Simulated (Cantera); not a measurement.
What does this Cantera script print?

```python
import numpy as np
import cantera as ct

gas_names = """
    ZrO2 N2O NO2 N
""".split()
cond_names = """
    Zr(a) Zr(b) Zr(L) ZrN(s) ZrN(L)
""".split()


# ... load() reads the species with a 1 bar reference pressure and builds the phases ...
species = {s.name: s for s in load("nasa_gas.yaml", gas_names) + load("nasa_condensed.yaml", cond_names)}
# Each term lists the table entries of one substance; the one whose range holds T is used.
reactions = {
    '3 ZrO2(g) + 2 N2O(g) = 4 NO2(g) + 3 Zr':
        [(-3, ['ZrO2']), (-2, ['N2O']), (4, ['NO2']), (3, ['Zr(a)', 'Zr(b)', 'Zr(L)'])],
    'ZrN + NO2(g) = ZrO2(g) + 2 N(g)':
        [(-1, ['ZrN(s)', 'ZrN(L)']), (-1, ['NO2']), (1, ['ZrO2']), (2, ['N'])],
}


def pick(names, T):
    return next(species[n] for n in names if species[n].thermo.min_temp <= T <= species[n].thermo.max_temp)


results = []
for label, terms in reactions.items():
    print(label)
    print("     T/K   dH/kJ  dS/(J/K)   dG/kJ   log10 K")
    for T in [673, 773, 873, 973, 1073, 1173, 1273, 1373, 1473, 1573]:
        used = [(nu, pick(names, T)) for nu, names in terms]
        dH = sum(nu * s.thermo.h(T) for nu, s in used) / 1e6
        dS = sum(nu * s.thermo.s(T) for nu, s in used) / 1e3
        dG = dH - T * dS / 1e3
        logK = -dG * 1e6 / (ct.gas_constant * T * np.log(10))
        results.append((label, T, dH, dS, dG, logK, [s.name for _, s in used]))
        print(f"{T:8g} {dH:8.1f} {dS:8.1f} {dG:8.1f} {logK:8.2f}")
```

Output:

```
3 ZrO2(g) + 2 N2O(g) = 4 NO2(g) + 3 Zr
     T/K   dH/kJ  dS/(J/K)   dG/kJ   log10 K
     673    835.2   -177.6    954.7   -74.10
     773    836.7   -175.5    972.4   -65.71
     873    838.6   -173.3    989.8   -59.22
     973    840.8   -170.8   1007.0   -54.06
    1073    843.5   -168.2   1024.0   -49.85
    1173    858.2   -155.2   1040.2   -46.32
    1273    860.1   -153.6   1055.7   -43.32
    1373    862.2   -152.0   1071.0   -40.74
    1473    864.5   -150.4   1086.1   -38.51
    1573    867.1   -148.8   1101.0   -36.56
ZrN + NO2(g) = ZrO2(g) + 2 N(g)
     T/K   dH/kJ  dS/(J/K)   dG/kJ   log10 K
     673    991.5    304.7    786.4   -61.04
     773    991.2    304.2    756.0   -51.08
     873    990.7    303.7    725.6   -43.41
     973    990.0    303.0    695.3   -37.32
    1073    989.2    302.2    665.0   -32.37
    1173    988.3    301.3    634.8   -28.27
    1273    987.2    300.4    604.7   -24.81
    1373    986.0    299.5    574.7   -21.87
    1473    984.7    298.6    544.8   -19.32
    1573    983.3    297.7    515.0   -17.10
```

Source: NASA polynomial tables (part measured, part estimated), evaluated in Cantera. ZrN: taken at fixed stoichiometry. Condensed species are held in their standard states even where they would react or evaporate.
